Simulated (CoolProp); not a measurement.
Values from CoolProp's reference Helmholtz-energy equation of state, Akasaka 2012.

Question: For CF3OCH3 (HFE-143m), give the phase and the Joule-Thomson coefficient (K/MPa) at 290.6 K and 0.101 MPa; 316.5 K and 0.101 MPa; 329.5 K and 0.101 MPa.

Answer: 
- 290.6 K and 0.101 MPa: gas; Joule-Thomson coefficient 26.6
- 316.5 K and 0.101 MPa: gas; Joule-Thomson coefficient 19.6
- 329.5 K and 0.101 MPa: gas; Joule-Thomson coefficient 17.1
